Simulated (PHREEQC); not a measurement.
**Buffer (model solution)**

Consider water at 25 °C with 0.23 mol NaHCO3, 0.0015 mol Na2HPO4 and 0.0088 mol KCl per kg of water. Closed to the air; pH follows from the charge balance.

Model: ion-association model, wateq4f.dat, run in PHREEQC.

Each row changes one thing in this solution. Precipitation was switched off in this run.

```
case                                     pH  ionic strength (mol/kgw)  Na+ (mol/kgw)  HCO3- (mol/kgw)  NaHCO3 (mol/kgw)  CO2 (mol/kgw)  SI of Nahcolite (NaHCO3)  SI of Natron (Na2CO3:10H2O)
-------------------------------------  ----  ------------------------  -------------  ---------------  ----------------  -------------  ------------------------  ---------------------------
as made                                7.90                     0.229          0.217            0.208            0.0131        0.00416                     -1.06                        -3.56
diluted 2-fold with water              8.00                     0.118          0.112            0.107           0.00395        0.00183                         ?                            ?
NaHCO3 from 0.23 to 0.345 mol/kgw      7.83                     0.330          0.318            0.305            0.0261        0.00674                     -0.75                        -3.17
temperature from 25 to 40 °C           7.72                     0.228          0.216            0.206            0.0127        0.00546                     -1.20                        -4.20
Na2HPO4 from 0.0015 to 0.0003 mol/kgw  7.90                     0.226          0.215            0.209            0.0131        0.00419                     -1.06                        -3.57
0.01 mol/kgw HF added                  7.46                     0.229          0.218            0.204            0.0129         0.0113                     -1.07                        -4.00
Na2HPO4 left out                       7.90                     0.225          0.215            0.209            0.0130        0.00420                     -1.06                        -3.57
```

Question: What belongs in the gaps?

Answer: 
- diluted 2-fold with water, SI of Nahcolite (NaHCO3): -1.59
- diluted 2-fold with water, SI of Natron (Na2CO3:10H2O): -4.24

Species that the database lacks are ignored. H3PO4, which wateq4f.dat lacks, is added to it with the constant of phreeqc.dat. Constants without temperature data keep their 25 °C values here.
